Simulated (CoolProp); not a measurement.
The fluid at 319.82 K and 1.41 MPa (liquid) is heated at constant pressure to 377.4 K. The same conditions are run with several fluids, on thermodynamics alone (safety and materials aside).

Values from CoolProp's reference Helmholtz-energy equation of state of each fluid (toluene: Lemmon 2006; tetrahydrofuran: Fiedler 2023; diethyl ether: Thol 2014; hexamethyldisiloxane (MM): Thol 2016; sulfur dioxide: Gao 2016).

**Question.** Rank toluene, tetrahydrofuran, diethyl ether, hexamethyldisiloxane (MM), sulfur dioxide by heat (kJ/kg), highest first.

**Answer.** sulfur dioxide (368), diethyl ether (146), hexamethyldisiloxane (MM) (117), tetrahydrofuran (111), toluene (108)

```
fluid                      final phase  final density (kg/m³)
-------------------------  -----------  ---------------------
toluene                         liquid                    787
tetrahydrofuran                 liquid                    791
diethyl ether                   liquid                    605
hexamethyldisiloxane (MM)       liquid                    674
sulfur dioxide                     gas                   32.3
```
